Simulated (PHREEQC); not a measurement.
PHREEQC input (ion-association model, phreeqc.dat):

```
SOLUTION 1
  temp 25
  units mol/kgw
  pH 7 charge
  Li 0.0022
  C(4) 0.1
  K 0.2
END
```

Output (species under 1e-12 mol/kgw left out):

```
Initial solution 1.

-----------------------------Solution composition------------------------------

	Elements           Molality       Moles

	C(4)              1.000e-01   1.000e-01
	K                 2.000e-01   2.000e-01
	Li                2.200e-03   2.200e-03

----------------------------Description of solution----------------------------

                                       pH  =  11.497      Charge balance
                                       pe  =   4.000
    Specific Conductance (µS/cm,  25°C)  = 20016
                        Density (g/cm³)  =   1.00929
                               Volume (L)  =   1.00459
                        Activity of water  =   0.995
                 Ionic strength (mol/kgw)  =   2.997e-01
                       Mass of water (kg)  =   1.000e+00
                 Total alkalinity (eq/kg)  =   2.022e-01
                       Total CO2 (mol/kg)  =   1.000e-01
                       Temperature (°C)  =  25.00
                  Electrical balance (eq)  =  -2.809e-15
 Percent error, 100*(Cat-|An|)/(Cat+|An|)  =  -0.00
                               Iterations  =   9
                                  Total H  = 1.110196e+02
                                  Total O  = 5.581091e+01

----------------------------Distribution of species----------------------------

                                               Log       Log       Log    mole V
   Species          Molality    Activity  Molality  Activity     Gamma  cm³/mol

   OH-             4.690e-03   3.161e-03    -2.329    -2.500    -0.171     -3.30
   H+              4.072e-12   3.186e-12   -11.390   -11.497    -0.107      0.00
   H2O             5.551e+01   9.948e-01     1.744    -0.002     0.000     18.07
C(4)          1.000e-01
   CO3-2           9.751e-02   2.645e-02    -1.011    -1.578    -0.567     -3.18
   HCO3-           2.490e-03   1.797e-03    -2.604    -2.746    -0.142     25.86
   CO2             1.207e-08   1.294e-08    -7.918    -7.888     0.030     34.43
K             2.000e-01
   K+              2.000e-01   1.362e-01    -0.699    -0.866    -0.167      9.42
Li            2.200e-03
   Li+             2.200e-03   1.615e-03    -2.658    -2.792    -0.134     -0.94

------------------------------Saturation indices-------------------------------

  Phase               SI** log IAP   log K(298 K,   1 atm)

  CO2(g)           -6.42     -7.89   -1.47  CO2
  H2(g)           -31.04    -34.14   -3.10  H2
  H2O(g)           -1.51     -0.00    1.50  H2O
  O2(g)           -21.20    -24.10   -2.89  O2

**For a gas, SI = log10(fugacity). Fugacity = pressure * phi / 1 atm.
  For ideal gases, phi = 1.
```

Precipitation was switched off in this run. Rows of some solids may be left out of the saturation table. The pe isn't typed and stays at its default of 4, so the indices of metals, sulfur and redox gases mean little.
